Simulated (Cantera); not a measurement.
Charge: 1 mol Cu, 19 mol NH3, 0.59 mol CO, at 1 atm.

These are equilibrium values from Cantera (NASA tables, ideal gas, pure condensed phases), not measurements of a reactor. Candidate condensed phases: C, C6H6, C7H8, C8H18, Cu, CuO, Cu(OH)2, Cu2O, H2O; 139 gas species. Equilibrium is a limit: real reactors are often held back by kinetics, nucleation or transport.

x: gas mole fraction; n: condensed amount in mol.

| T (K) | x H2 | x N2 | x CO | x CH4 | x H2O | x NH3 | n Cu(s) | n Cu(l) |
|---|---|---|---|---|---|---|---|---|
| 1048 | 0.729 | 0.249 | 0.00907 | 0.00632 | 0.00623 | 0.000135 | 1.00 | 0 |
| 1098 | 0.732 | 0.248 | 0.0114 | 0.00396 | 0.00390 | 0.000102 | 1.00 | 0 |
| 1148 | 0.735 | 0.247 | 0.0129 | 0.00246 | 0.00243 | 7.82e-5 | 1.00 | 0 |
| 1198 | 0.736 | 0.247 | 0.0138 | 0.00156 | 0.00154 | 6.14e-5 | 1.00 | 0 |
| 1248 | 0.737 | 0.247 | 0.0143 | 0.00101 | 0.00100 | 4.90e-5 | 1.000 | 0 |
| 1298 | 0.737 | 0.246 | 0.0146 | 0.000665 | 0.000671 | 3.98e-5 | 1.000 | 0 |
| 1348 | 0.738 | 0.246 | 0.0148 | 0.000449 | 0.000464 | 3.29e-5 | 1.000 | 0 |
| 1398 | 0.738 | 0.246 | 0.0150 | [?] | [?] | [?] | 0 | 1.000 |
| 1448 | 0.738 | 0.246 | 0.0150 | 0.000213 | 0.000247 | 2.32e-5 | 0 | 1.000 |
| 1498 | 0.738 | 0.246 | 0.0151 | [?] | [?] | [?] | 0 | 1.000 |
| 1548 | 0.738 | 0.246 | 0.0151 | 0.000101 | 0.000156 | 1.72e-5 | 0 | 0.999 |
| 1598 | 0.738 | 0.246 | 0.0152 | 6.82e-5 | 0.000134 | 1.50e-5 | 0 | 0.999 |
| 1648 | 0.738 | 0.246 | 0.0152 | 4.58e-5 | 0.000119 | 1.32e-5 | 0 | 0.997 |

### Question
Complete the blanks.

### Answer

- 1398, x CH4: 0.000308
- 1398, x H2O: 0.000332
- 1398, x NH3: 2.75e-5
- 1498, x CH4: 0.000147
- 1498, x H2O: 0.000192
- 1498, x NH3: 1.99e-5
